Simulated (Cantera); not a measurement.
Cantera with NASA thermochemical tables; ideal gases at 1 bar, condensed phases pure. Values are per mole of reaction as written; species without (g) are pure solids or liquids, kept so even where they would boil at 1 bar. The tables' values for BOCl are old estimates.

O3(g) + 2 B = B2O3(g), with ΔH° = -977.8 kJ and ΔS° = 33.2 J/K at 300 K.

Question: How far is the shortcut ΔG° ≈ ΔH°(300 K) − T·ΔS°(300 K) from the full temperature-dependent value at 1573, 1648, 1723, 1798, 1873, 1948, 2023, 2098, 2173, 2248, 2323 K?

Answer: 
```json
[
 {"T (K)": "1573", "shortcut (kJ)": "-1029.9", "full (kJ)": "-1024.0", "difference (kJ)": "-5.9", "difference in log10 K": "0.19"},
 {"T (K)": "1648", "shortcut (kJ)": "-1032.4", "full (kJ)": "-1025.7", "difference (kJ)": "-6.7", "difference in log10 K": "0.21"},
 {"T (K)": "1723", "shortcut (kJ)": "-1034.9", "full (kJ)": "-1027.4", "difference (kJ)": "-7.5", "difference in log10 K": "0.23"},
 {"T (K)": "1798", "shortcut (kJ)": "-1037.4", "full (kJ)": "-1029.0", "difference (kJ)": "-8.4", "difference in log10 K": "0.24"},
 {"T (K)": "1873", "shortcut (kJ)": "-1039.9", "full (kJ)": "-1030.5", "difference (kJ)": "-9.4", "difference in log10 K": "0.26"},
 {"T (K)": "1948", "shortcut (kJ)": "-1042.3", "full (kJ)": "-1032.0", "difference (kJ)": "-10.4", "difference in log10 K": "0.28"},
 {"T (K)": "2023", "shortcut (kJ)": "-1044.8", "full (kJ)": "-1033.4", "difference (kJ)": "-11.5", "difference in log10 K": "0.30"},
 {"T (K)": "2098", "shortcut (kJ)": "-1047.3", "full (kJ)": "-1034.7", "difference (kJ)": "-12.6", "difference in log10 K": "0.31"},
 {"T (K)": "2173", "shortcut (kJ)": "-1049.8", "full (kJ)": "-1036.0", "difference (kJ)": "-13.8", "difference in log10 K": "0.33"},
 {"T (K)": "2248", "shortcut (kJ)": "-1052.3", "full (kJ)": "-1037.2", "difference (kJ)": "-15.1", "difference in log10 K": "0.35"},
 {"T (K)": "2323", "shortcut (kJ)": "-1054.8", "full (kJ)": "-1038.3", "difference (kJ)": "-16.5", "difference in log10 K": "0.37"}
]
```
The shortcut ignores the heat-capacity change of the reaction.
